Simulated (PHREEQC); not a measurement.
PHREEQC input (ion-association model, phreeqc.dat):

```
SOLUTION 1
  temp 25
  units mol/kgw
  pH 7 charge
  P 0.043
  C(4) 0.0041
  Na 0.0082
END
```

Output (species under 1e-12 mol/kgw left out):

```
Initial solution 1.

-----------------------------Solution composition------------------------------

	Elements           Molality       Moles

	C(4)              4.100e-03   4.100e-03
	Na                8.200e-03   8.200e-03
	P                 4.300e-02   4.300e-02

----------------------------Description of solution----------------------------

                                       pH  =   2.012      Charge balance
                                       pe  =   4.000
    Specific Conductance (µS/cm,  25°C)  = 4398
                        Density (g/cm³)  =   0.99971
                               Volume (L)  =   1.00487
                        Activity of water  =   0.999
                 Ionic strength (mol/kgw)  =   1.911e-02
                       Mass of water (kg)  =   1.000e+00
                 Total alkalinity (eq/kg)  =  -3.480e-02
                       Total CO2 (mol/kg)  =   4.100e-03
                       Temperature (°C)  =  25.00
                  Electrical balance (eq)  =  -1.268e-12
 Percent error, 100*(Cat-|An|)/(Cat+|An|)  =  -0.00
                               Iterations  =  11
                                  Total H  = 1.111332e+02
                                  Total O  = 5.568642e+01

----------------------------Distribution of species----------------------------

                                               Log       Log       Log    mole V
   Species          Molality    Activity  Molality  Activity     Gamma  cm³/mol

   H+              1.091e-02   9.719e-03    -1.962    -2.012    -0.050      0.00
   OH-             1.197e-12   1.040e-12   -11.922   -11.983    -0.061     -3.99
   H2O             5.551e+01   9.989e-01     1.744    -0.000     0.000     18.07
C(4)          4.100e-03
   CO2             4.099e-03   4.117e-03    -2.387    -2.385     0.002     34.43
   (CO2)2          3.098e-07   3.112e-07    -6.509    -6.507     0.002     68.87
   HCO3-           2.144e-07   1.882e-07    -6.669    -6.725    -0.057     24.83
   NaHCO3          7.561e-10   7.595e-10    -9.121    -9.119     0.002      1.80
Na            8.200e-03
   Na+             8.200e-03   7.176e-03    -2.086    -2.144    -0.058     -1.33
   NaHPO4-         1.708e-09   1.499e-09    -8.768    -8.824    -0.057     34.86
   NaHCO3          7.561e-10   7.595e-10    -9.121    -9.119     0.002      1.80
P             4.300e-02
   H3PO4           2.389e-02   2.400e-02    -1.622    -1.620     0.002     47.41
   H2PO4-          1.911e-02   1.677e-02    -1.719    -1.775    -0.057     33.33
   HPO4-2          1.819e-07   1.071e-07    -6.740    -6.970    -0.230      7.11
   NaHPO4-         1.708e-09   1.499e-09    -8.768    -8.824    -0.057     34.86

------------------------------Saturation indices-------------------------------

  Phase               SI** log IAP   log K(298 K,   1 atm)

  CO2(g)           -0.92     -2.39   -1.47  CO2
  H2(g)           -12.07    -15.17   -3.10  H2
  H2O(g)           -1.50     -0.00    1.50  H2O
  O2(g)           -59.14    -62.03   -2.89  O2

**For a gas, SI = log10(fugacity). Fugacity = pressure * phi / 1 atm.
  For ideal gases, phi = 1.
```

Precipitation was switched off in this run. Rows of some solids may be left out of the saturation table. The pe isn't typed and stays at its default of 4, so the indices of metals, sulfur and redox gases mean little.
